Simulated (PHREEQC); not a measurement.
1.2 g of hydrous ferric oxide (600 m²/g; 0.2 weak and 0.005 strong sites per Fe, Dzombak-Morel constants, diffuse double layer) in 1 kg of water with 0.1 mol/kgw of an inert sodium salt and 5.3e-05 mol/kgw BaCl2, 0.0043 mol/kgw MnCl2 and 0.00011 mol/kgw MgCl2, at 25 °C; the pH is set by adding NaOH or the inert anion's acid. The system is closed to oxygen. No CO2 enters from the air. Nothing may precipitate in this run.

Base run: PHREEQC, ion-association model, wateq4f.dat. Each further column changes one thing. The table gives Mn sorbed (%).

```
pH     base  no electrostatic term (-no_edl)  background salt from 0.1 to 0.01 mol/kgw  oxide from 1.2 to 6 g/kgw
-----  ----  -------------------------------  ----------------------------------------  -------------------------
4       0.0                              0.0                                       0.0                        0.0
5.33    0.7                              1.0                                       0.7                        3.5
6       2.0                              3.0                                       2.0                 (withheld)
6.67    7.1                             18.9                                       7.1                 (withheld)
8      31.8                       (withheld)                                      30.0                       94.8
9.33   37.5                             63.4                                      34.8                      100.0
10     37.7                             63.5                                      34.9                      100.0
10.67  37.2                             63.2                                      34.6                      100.0
12     33.9                             56.9                                      32.9                      100.0
```

### Question
What belongs in the gaps?

### Answer

- 6, oxide from 1.2 to 6 g/kgw: 9.6
- 6.67, oxide from 1.2 to 6 g/kgw: 30.1
- 8, no electrostatic term (-no_edl): 60.3

In at least one series the solution becomes supersaturated in solids that the run did not let form, among them Brucite, Pyrochroite.
